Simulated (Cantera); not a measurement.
Standard-state values (1 bar) from the NASA 1993 polynomials, evaluated with Cantera. Values are per mole of reaction as written; species without (g) are pure solids or liquids, kept so even where they would boil at 1 bar.

3 H(g) + TiCl3(g) = 3 HCl(g) + Ti

| T (K) | ΔH° (kJ) | ΔS° (J/K) | ΔG° (kJ) | log10 K |
|---|---|---|---|---|
| 300 | [?] | [?] | [?] | [?] |
| 350 | [?] | [?] | [?] | [?] |
| 400 | [?] | [?] | [?] | [?] |
| 450 | -395.5 | -80.1 | -359.4 | 41.72 |
| 500 | -396.9 | -83.1 | -355.4 | 37.12 |
| 550 | -398.4 | -85.9 | -351.1 | 33.35 |
| 600 | -399.8 | -88.4 | -346.8 | 30.19 |
| 650 | -401.2 | -90.6 | -342.3 | 27.51 |
| 700 | -402.6 | -92.7 | -337.7 | 25.20 |
| 750 | -404.0 | -94.6 | -333.0 | 23.19 |
| 800 | -405.3 | -96.2 | -328.3 | 21.43 |

Question: Fill in the missing entries.

Answer: 
- 300, ΔH° (kJ): -391.6
- 300, ΔS° (J/K): -69.7
- 300, ΔG° (kJ): -370.7
- 300, log10 K: 64.55
- 350, ΔH° (kJ): -392.8
- 350, ΔS° (J/K): -73.4
- 350, ΔG° (kJ): -367.1
- 350, log10 K: 54.79
- 400, ΔH° (kJ): -394.1
- 400, ΔS° (J/K): -76.9
- 400, ΔG° (kJ): -363.4
- 400, log10 K: 47.45
